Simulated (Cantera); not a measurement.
What does this Cantera script print?

```python
import numpy as np
import cantera as ct

gas_names = """
    C CCL CCLF3 CCL2 CCL2F2 CCL3 CCL3F CCL4 CF CF2 CF3 CF4 C2 C2CL2 C2CL4 C2CL6 C2F2 C2F4 C3 C4 C5 CL
    CLF CLF3 CL2 F F2 Si SiC SiC2 SiCL SiCL2 SiCL3 SiCL4 SiF SiF2 SiF3 SiF4 Si2 Si2C Si3
""".split()
cond_names = """
    C(gr) Si(cr) Si(L) SiC(b)
""".split()


# ... load() reads the species with a 1 bar reference pressure and builds the phases ...
atoms = {
    'CCl4': {'C': 1, 'CL': 4},
    'F2': {'F': 2},
    'Si': {'Si': 1},
}
top_T = {'C(gr)': 4500, 'SiC(b)': 3050}  # K; cautious upper limits of use, not melting points


# ... equilibrate(T, P, feed) seeds the gas with the atoms and calls Mixture.equilibrate('TP', solver="vcs", rtol=1e-11, max_steps=5000) ...
results = []
feed = {'CCl4': 1, 'F2': 0.043, 'Si': 0.038}  # mol
P = 84000  # Pa
for T in [875, 1075, 1275, 1475, 1675, 1875, 2075]:
    mix = equilibrate(T, P, feed)
    results.append((T, P, feed, dict(zip(mix.species_names, mix.species_moles))))

top = {s: max(r[3][s] / sum(r[3][g] for g in gas_names) for r in results) for s in gas_names}
cols = sorted((s for s in top if top[s] > 1e-06), key=lambda s: -top[s])[:6]
seen = [c for c in cond_names if any(r[3].get(c, 0) > 1e-12 for r in results)]
print("log10 of partial pressures in bar; condensed amounts in mol")
print(f"{'T/K':>10s}" + "".join(f"{s[:9]:>10s}" for s in cols + seen))
for T, P, feed, n in results:
    ng = sum(n[g] for g in gas_names)
    print(f"{T:10.4g}" + "".join(f"{np.log10(max(n[s] / ng * P / 1e5, 1e-99)):10.3f}" for s in cols)
          + "".join(f"{n.get(c, 0):10.4g}" for c in seen))
```

Result:

```
log10 of partial pressures in bar; condensed amounts in mol
       T/K       CL2        CL      CCL4      SiF4     SiCL4     C2CL2     C(gr)
       875    -0.095    -4.384    -1.684    -2.036    -2.148   -10.439    0.9516
      1075    -0.086    -3.000    -2.661    -2.045    -2.159    -8.059    0.9947
      1275    -0.089    -2.050    -3.338    -2.048    -2.162    -6.435    0.9988
      1475    -0.107    -1.361    -3.855    -2.057    -2.171    -5.268    0.9996
      1675    -0.164    -0.856    -4.327    -2.083    -2.198    -4.424    0.9996
      1875    -0.292    -0.499    -4.862    -2.137    -2.252    -3.845     0.999
      2075    -0.526    -0.275    -5.552    -2.213    -2.334    -3.510    0.9977
```

Equilibrium computed with Cantera from the NASA thermochemical tables; the gas is ideal and each condensed phase is pure. The tables' values for SiCl3, SiF3 are old estimates; treat these amounts as uncertain. Gases not in the tables: chlorinated aromatics.
